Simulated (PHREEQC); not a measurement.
Predominance of As at 25 °C: total As 1e-05 mol/kgw, in an inert sodium salt; pH is set by adding NaOH or an inert acid, and the ionic strength runs from 0.10 to 0.24 mol/kgw over the map. No CO2 enters from the air. The second axis is pe, inside the stability field of water, with full redox equilibrium. Only these solids could form: Arsenolite, As_native.  Each point names the form that holds most of the As.

Model: ion-association model, wateq4f.dat, run in PHREEQC.

Which form predominates at each of these points? (1) pH 8, pe 8 (Eh 0.47 V); (2) pH 4, pe 2 (Eh 0.12 V); (3) pH 13, pe 2 (Eh 0.12 V); (4) pH 5, pe 14 (Eh 0.83 V); (5) pH 5, pe 5 (Eh 0.30 V); (6) pH 8, pe 6.5 (Eh 0.38 V); (7) pH 1, pe 6.5 (Eh 0.38 V).

(1) HAsO4-2; (2) H3AsO3 (aq); (3) AsO4-3; (4) H2AsO4-; (5) H2AsO4-; (6) HAsO4-2; (7) H3AsO3 (aq).

Phases and species missing from the database can't appear, and slow reactions may keep a real system off this map.
